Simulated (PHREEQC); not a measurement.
Part of a PHREEQC output (ion-association model, wateq4f.dat) (species under 1e-09 mol/kgw left out):

```
Initial solution 1.

-----------------------------Solution composition------------------------------

	Elements           Molality       Moles

	Br                3.200e-03   3.200e-03
	Ca                1.100e-04   1.100e-04
	Cl                2.910e-04   2.910e-04
	Ni                9.400e-03   9.400e-03
	S(6)              9.400e-03   9.400e-03
	Sr                1.600e-03   1.600e-03

----------------------------Description of solution----------------------------

                                       pH  =   4.336      Charge balance
                                       pe  =   4.000
                        Activity of water  =   1.000
                 Ionic strength (mol/kgw)  =   3.135e-02
                       Mass of water (kg)  =   1.000e+00
                 Total alkalinity (eq/kg)  =  -7.100e-05
                       Temperature (°C)  =  25.00
                  Electrical balance (eq)  =   7.299e-13
 Percent error, 100*(Cat-|An|)/(Cat+|An|)  =   0.00
                               Iterations  =   8
                                  Total H  = 1.110125e+02
                                  Total O  = 5.554382e+01

----------------------------Distribution of species----------------------------

                                               Log       Log       Log    mole V
   Species          Molality    Activity  Molality  Activity     Gamma  cm³/mol

   H+              5.288e-05   4.613e-05    -4.277    -4.336    -0.059      0.00
   H2O             5.551e+01   9.996e-01     1.744    -0.000     0.000     18.07
Br            3.200e-03
   Br-             3.164e-03   2.681e-03    -2.500    -2.572    -0.072     (0)
   NiBr+           3.598e-05   3.049e-05    -4.444    -4.516    -0.072     (0)
Ca            1.100e-04
   Ca+2            8.083e-05   4.295e-05    -4.092    -4.367    -0.275     (0)
   CaSO4           2.916e-05   2.937e-05    -4.535    -4.532     0.003     (0)
   CaHSO4+         9.366e-09   7.937e-09    -8.028    -8.100    -0.072     (0)
Cl            2.910e-04
   Cl-             2.884e-04   2.429e-04    -3.540    -3.615    -0.075     (0)
   NiCl+           2.589e-06   2.194e-06    -5.587    -5.659    -0.072     (0)
   NiCl2           1.921e-09   1.935e-09    -8.716    -8.713     0.003     (0)
Ni            9.400e-03
   Ni+2            6.975e-03   3.596e-03    -2.156    -2.444    -0.288     (0)
   NiSO4           2.386e-03   2.403e-03    -2.622    -2.619     0.003     (0)
   NiBr+           3.598e-05   3.049e-05    -4.444    -4.516    -0.072     (0)
   NiCl+           2.589e-06   2.194e-06    -5.587    -5.659    -0.072     (0)
   Ni(SO4)2-2      8.578e-07   4.423e-07    -6.067    -6.354    -0.288     (0)
   NiOH+           1.269e-08   1.076e-08    -7.896    -7.968    -0.072     (0)
   NiCl2           1.921e-09   1.935e-09    -8.716    -8.713     0.003     (0)
S(6)          9.400e-03
   SO4-2           6.547e-03   3.427e-03    -2.184    -2.465    -0.281     (0)
   NiSO4           2.386e-03   2.403e-03    -2.622    -2.619     0.003     (0)
   SrSO4           4.183e-04   4.213e-04    -3.379    -3.375     0.003     (0)
   CaSO4           2.916e-05   2.937e-05    -4.535    -4.532     0.003     (0)
   HSO4-           1.813e-05   1.537e-05    -4.742    -4.813    -0.072     (0)
   Ni(SO4)2-2      8.578e-07   4.423e-07    -6.067    -6.354    -0.288     (0)
   CaHSO4+         9.366e-09   7.937e-09    -8.028    -8.100    -0.072     (0)
Sr            1.600e-03
   Sr+2            1.182e-03   6.305e-04    -2.927    -3.200    -0.273     (0)
   SrSO4           4.183e-04   4.213e-04    -3.379    -3.375     0.003     (0)

------------------------------Saturation indices-------------------------------

  Phase               SI** log IAP   log K(298 K,   1 atm)

  Bunsenite        -6.22      6.23   12.45  NiO
  Celestite         0.97     -5.67   -6.63  SrSO4
  Gypsum           -2.25     -6.83   -4.58  CaSO4:2H2O
  H2(g)           -16.67    -19.82   -3.15  H2
  H2O(g)           -1.51     -0.00    1.51  H2O
  Morenosite       -2.55     -4.91   -2.36  NiSO4:7H2O
  Ni(OH)2          -4.57      6.23   10.80  Ni(OH)2
  Ni4(OH)6SO4     -18.23     13.77   32.00  Ni4(OH)6SO4
  O2(g)           -49.84    -52.74   -2.89  O2
  Portlandite     -18.50      4.30   22.80  Ca(OH)2
  Retgersite       -2.87     -4.91   -2.04  NiSO4:6H2O

**For a gas, SI = log10(fugacity). Fugacity = pressure * phi / 1 atm.
  For ideal gases, phi = 1.
```

Q: What share of the Sr does its main species hold, and what mean charge does dissolved Sr carry?

A: Sr+2 holds 74 % of the Sr; over all its species the charge per Sr is 1.48.

This is a speciation only: nothing precipitates in the calculation. Examples of supersaturated solids here: Celestite. Others may be too. Complexes and solids missing from the database can't appear. Rows of some solids may be left out of the saturation table. The pe isn't typed and stays at its default of 4, so the indices of metals, sulfur and redox gases mean little.
